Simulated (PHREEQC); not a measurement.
PHREEQC input (ion-association model, phreeqc.dat):

```
SOLUTION 1
  temp 25
  pressure 500
  units mol/kgw
  pH 7 charge
  C(4) 0.22
  Na 0.22
  K 0.28
  Cl 0.023
  Li 0.023
END
```

Output (species under 1e-08 mol/kgw left out):

```
Initial solution 1.

-----------------------------Solution composition------------------------------

	Elements           Molality       Moles

	C(4)              2.200e-01   2.200e-01
	Cl                2.300e-02   2.300e-02
	K                 2.800e-01   2.800e-01
	Li                2.300e-02   2.300e-02
	Na                2.200e-01   2.200e-01

----------------------------Description of solution----------------------------

                                       pH  =  12.409      Charge balance
                                       pe  =   4.000
    Specific Conductance (µS/cm,  25°C)  = 40989
                        Density (g/cm³)  =   1.04594
                               Volume (L)  =   0.98591
                        Activity of water  =   0.987
                 Ionic strength (mol/kgw)  =   5.897e-01
                       Mass of water (kg)  =   1.000e+00
                 Total alkalinity (eq/kg)  =   5.000e-01
                       Total CO2 (mol/kg)  =   2.200e-01
                       Temperature (°C)  =  25.00
                           Pressure (atm)  = 500.00
                  Electrical balance (eq)  =   9.728e-13
 Percent error, 100*(Cat-|An|)/(Cat+|An|)  =   0.00
                               Iterations  =  12
                                  Total H  = 1.110729e+02
                                  Total O  = 5.622646e+01

----------------------------Distribution of species----------------------------

                                               Log       Log       Log    mole V
   Species          Molality    Activity  Molality  Activity     Gamma  cm³/mol

   OH-             6.024e-02   3.773e-02    -1.220    -1.423    -0.203     -1.23
   H2O             5.551e+01   9.873e-01     1.744    -0.006     0.000     17.68
C(4)          2.200e-01
   CO3-2           1.433e-01   3.221e-02    -0.844    -1.492    -0.648      1.51
   NaCO3-          7.650e-02   5.694e-02    -1.116    -1.245    -0.128      6.73
   HCO3-           2.306e-04   1.588e-04    -3.637    -3.799    -0.162     27.09
   NaHCO3          1.379e-05   1.579e-05    -4.861    -4.802     0.059      1.80
Cl            2.300e-02
   Cl-             2.300e-02   1.486e-02    -1.638    -1.828    -0.190     18.96
K             2.800e-01
   K+              2.800e-01   1.790e-01    -0.553    -0.747    -0.194     11.00
Li            2.300e-02
   Li+             2.300e-02   1.620e-02    -1.638    -1.791    -0.152      0.34
Na            2.200e-01
   Na+             1.435e-01   1.039e-01    -0.843    -0.983    -0.140      0.79
   NaCO3-          7.650e-02   5.694e-02    -1.116    -1.245    -0.128      6.73
   NaHCO3          1.379e-05   1.579e-05    -4.861    -4.802     0.059      1.80

------------------------------Saturation indices-------------------------------

  Phase               SI** log IAP   log K(298 K, 500 atm)

  CO2(g)           -8.30    -10.07   -1.77  CO2
  H2(g)           -32.87    -36.22   -3.35  H2
  H2O(g)           -1.35     -0.01    1.35  H2O
  Halite           -4.45     -2.81    1.64  NaCl
  O2(g)           -17.25    -20.40   -3.16  O2
  Sylvite          -3.54     -2.58    0.97  KCl

**For a gas, SI = log10(fugacity). Fugacity = pressure * phi / 1 atm.
  For ideal gases, phi = 1.
```

Precipitation was switched off in this run. Species that the database lacks are ignored. Under pressure, the constants of complexes without a molar volume in the database are unreliable. Rows of some solids may be left out of the saturation table. The pe isn't typed and stays at its default of 4, so the indices of metals, sulfur and redox gases mean little. Solids without a molar volume get a wrong pressure term in the table.
